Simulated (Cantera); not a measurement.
What does this Cantera script print?

```python
import numpy as np
import cantera as ct

gas_names = """
    C CN CO CO2 C2 CCN CNC C2N2 C2O C3 C3O2 C4 C4N2 C5 N NCO NO NO2 NO3 N2 N2O O O2 O3 Si SiC SiC2 SiN
    SiO SiO2 Si2 Si2C Si2N Si3
""".split()
cond_names = """
    C(gr) Si(cr) Si(L) SiC(b) SiO2(Lqz) SiO2(hqz) SiO2(L) Si2N2O(s) Si3N4(a)
""".split()


# ... load() reads the species with a 1 bar reference pressure and builds the phases ...
atoms = {
    'SiC': {'Si': 1, 'C': 1},
    'O2': {'O': 2},
    'N2': {'N': 2},
}
top_T = {'C(gr)': 4500, 'SiC(b)': 3050, 'Si2N2O(s)': 2100, 'Si3N4(a)': 2400}  # K; cautious upper limits of use, not melting points


# ... equilibrate(T, P, feed) seeds the gas with the atoms and calls Mixture.equilibrate('TP', solver="vcs", rtol=1e-11, max_steps=5000) ...
results = []
P = 32  # Pa
for T in [950, 1025, 1100, 1175, 1250, 1325, 1400, 1475, 1550]:
    for m in [1.1, 1.9, 3.3, 5.6, 9.8, 17, 29, 51, 88, 150, 260, 460, 800]:
        feed = {'SiC': 1, 'O2': 0.014, 'N2': m}  # mol
        mix = equilibrate(T, P, feed)
        results.append((T, P, feed, dict(zip(mix.species_names, mix.species_moles))))

for T, P, feed, n in results:
    print(f"{T:7g} {feed['N2']:10.4g}  " + (" + ".join(c for c in cond_names if n.get(c, 0) > 1e-12) or "gas only"))
```

Result:

```
    950        1.1  C(gr) + Si2N2O(s) + Si3N4(a)
    950        1.9  C(gr) + Si2N2O(s) + Si3N4(a)
    950        3.3  C(gr) + Si2N2O(s) + Si3N4(a)
    950        5.6  C(gr) + Si2N2O(s) + Si3N4(a)
    950        9.8  C(gr) + Si2N2O(s) + Si3N4(a)
    950         17  C(gr) + Si2N2O(s) + Si3N4(a)
    950         29  C(gr) + Si2N2O(s) + Si3N4(a)
    950         51  C(gr) + Si2N2O(s) + Si3N4(a)
    950         88  C(gr) + Si2N2O(s) + Si3N4(a)
    950        150  C(gr) + Si2N2O(s) + Si3N4(a)
    950        260  C(gr) + Si2N2O(s) + Si3N4(a)
    950        460  C(gr) + Si2N2O(s) + Si3N4(a)
    950        800  C(gr) + Si2N2O(s) + Si3N4(a)
   1025        1.1  C(gr) + Si2N2O(s) + Si3N4(a)
   1025        1.9  C(gr) + Si2N2O(s) + Si3N4(a)
   1025        3.3  C(gr) + Si2N2O(s) + Si3N4(a)
   1025        5.6  C(gr) + Si2N2O(s) + Si3N4(a)
   1025        9.8  C(gr) + Si2N2O(s) + Si3N4(a)
   1025         17  C(gr) + Si2N2O(s) + Si3N4(a)
   1025         29  C(gr) + Si2N2O(s) + Si3N4(a)
   1025         51  C(gr) + Si2N2O(s) + Si3N4(a)
   1025         88  C(gr) + Si2N2O(s) + Si3N4(a)
   1025        150  C(gr) + Si2N2O(s) + Si3N4(a)
   1025        260  C(gr) + Si2N2O(s) + Si3N4(a)
   1025        460  C(gr) + Si2N2O(s) + Si3N4(a)
   1025        800  C(gr) + Si2N2O(s) + Si3N4(a)
   1100        1.1  C(gr) + Si2N2O(s) + Si3N4(a)
   1100        1.9  C(gr) + Si2N2O(s) + Si3N4(a)
   1100        3.3  C(gr) + Si2N2O(s) + Si3N4(a)
   1100        5.6  C(gr) + Si2N2O(s) + Si3N4(a)
   1100        9.8  C(gr) + Si2N2O(s) + Si3N4(a)
   1100         17  C(gr) + Si2N2O(s) + Si3N4(a)
   1100         29  C(gr) + Si2N2O(s) + Si3N4(a)
   1100         51  C(gr) + Si2N2O(s) + Si3N4(a)
   1100         88  C(gr) + Si2N2O(s) + Si3N4(a)
   1100        150  C(gr) + Si2N2O(s) + Si3N4(a)
   1100        260  C(gr) + Si2N2O(s) + Si3N4(a)
   1100        460  C(gr) + Si2N2O(s) + Si3N4(a)
   1100        800  C(gr) + Si2N2O(s) + Si3N4(a)
   1175        1.1  C(gr) + Si2N2O(s) + Si3N4(a)
   1175        1.9  C(gr) + Si2N2O(s) + Si3N4(a)
   1175        3.3  C(gr) + Si2N2O(s) + Si3N4(a)
   1175        5.6  C(gr) + Si2N2O(s) + Si3N4(a)
   1175        9.8  C(gr) + Si2N2O(s) + Si3N4(a)
   1175         17  C(gr) + Si2N2O(s) + Si3N4(a)
   1175         29  C(gr) + Si2N2O(s) + Si3N4(a)
   1175         51  C(gr) + Si2N2O(s) + Si3N4(a)
   1175         88  C(gr) + Si2N2O(s) + Si3N4(a)
   1175        150  C(gr) + Si2N2O(s) + Si3N4(a)
   1175        260  C(gr) + Si2N2O(s) + Si3N4(a)
   1175        460  C(gr) + Si2N2O(s) + Si3N4(a)
   1175        800  C(gr) + Si2N2O(s) + Si3N4(a)
   1250        1.1  C(gr) + SiC(b) + Si2N2O(s)
   1250        1.9  C(gr) + SiC(b) + Si2N2O(s)
   1250        3.3  C(gr) + SiC(b) + Si2N2O(s)
   1250        5.6  C(gr) + SiC(b) + Si2N2O(s)
   1250        9.8  C(gr) + SiC(b) + Si2N2O(s)
   1250         17  C(gr) + SiC(b) + Si2N2O(s)
   1250         29  C(gr) + SiC(b) + Si2N2O(s)
   1250         51  SiC(b) + Si2N2O(s)
   1250         88  SiC(b) + Si2N2O(s)
   1250        150  SiC(b) + Si2N2O(s)
   1250        260  SiC(b) + Si2N2O(s)
   1250        460  SiC(b) + Si2N2O(s) + Si3N4(a)
   1250        800  SiC(b) + Si3N4(a)
   1325        1.1  SiC(b) + Si2N2O(s)
   1325        1.9  SiC(b) + Si2N2O(s)
   1325        3.3  SiC(b) + Si2N2O(s)
   1325        5.6  SiC(b) + Si2N2O(s)
   1325        9.8  SiC(b) + Si2N2O(s)
   1325         17  SiC(b) + Si2N2O(s)
   1325         29  SiC(b) + Si2N2O(s)
   1325         51  SiC(b) + Si2N2O(s)
   1325         88  SiC(b) + Si2N2O(s)
   1325        150  SiC(b) + Si2N2O(s)
   1325        260  SiC(b) + Si2N2O(s) + Si3N4(a)
   1325        460  SiC(b) + Si3N4(a)
   1325        800  SiC(b) + Si3N4(a)
   1400        1.1  SiC(b) + Si2N2O(s)
   1400        1.9  SiC(b) + Si2N2O(s)
   1400        3.3  SiC(b) + Si2N2O(s)
   1400        5.6  SiC(b) + Si2N2O(s)
   1400        9.8  SiC(b) + Si2N2O(s)
   1400         17  SiC(b) + Si2N2O(s)
   1400         29  SiC(b) + Si2N2O(s)
   1400         51  SiC(b) + Si2N2O(s)
   1400         88  SiC(b) + Si2N2O(s) + Si3N4(a)
   1400        150  SiC(b) + Si3N4(a)
   1400        260  SiC(b) + Si3N4(a)
   1400        460  SiC(b) + Si3N4(a)
   1400        800  SiC(b) + Si3N4(a)
   1475        1.1  SiC(b) + Si2N2O(s)
   1475        1.9  SiC(b) + Si2N2O(s)
   1475        3.3  SiC(b) + Si2N2O(s)
   1475        5.6  SiC(b) + Si2N2O(s)
   1475        9.8  SiC(b) + Si2N2O(s)
   1475         17  SiC(b)
   1475         29  SiC(b)
   1475         51  SiC(b)
   1475         88  SiC(b)
   1475        150  SiC(b)
   1475        260  SiC(b)
   1475        460  SiC(b)
   1475        800  SiC(b)
   1550        1.1  SiC(b)
   1550        1.9  SiC(b)
   1550        3.3  SiC(b)
   1550        5.6  SiC(b)
   1550        9.8  SiC(b)
   1550         17  SiC(b)
   1550         29  SiC(b)
   1550         51  SiC(b)
   1550         88  SiC(b)
   1550        150  SiC(b)
   1550        260  SiC(b)
   1550        460  SiC(b)
   1550        800  SiC(b)
```

Cantera equilibrium calculation (NASA polynomials, part measured and part estimated; ideal gas, pure solids and liquids). N2 is the only nitrogen source here; it is nearly inert below about 1500 K, so the nitride shown seldom forms there in practice. Mutual solubility and eutectic melting of coexisting phases are not modelled.
